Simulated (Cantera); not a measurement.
Predominance diagram of Al at 1250 K against the partial pressures of O2 and N2 (log10, bar). Standard-state values (1 bar) from the NASA 1993 polynomials, evaluated with Cantera. Candidates: Al(l), AlN(s), Al2O3(s). Only these pure phases compete in this equilibrium. 

Task: Which phase is stable at these pairs, and which metal-bearing vapour leads over it? (-17.8, 0.1); (-12.7, -1.8); (-30.5, 0.1); (-22.8, 0.1); (-27.9, 0.1); (-20.3, -7.3); (-2.5, 1)

Result: 
| log p(O2) | log p(N2) | phase | chief vapour | log p (bar) |
|---|---|---|---|---|
| -17.8 | 0.1 | Al2O3(s) | Al | -20.4 |
| -12.7 | -1.8 | Al2O3(s) | AlO | -22.2 |
| -30.5 | 0.1 | AlN(s) | Al | -14.7 |
| -22.8 | 0.1 | Al2O3(s) | Al | -16.6 |
| -27.9 | 0.1 | AlN(s) | Al | -14.7 |
| -20.3 | -7.3 | Al2O3(s) | Al | -18.5 |
| -2.5 | 1 | Al2O3(s) | AlO2 | -23.0 |
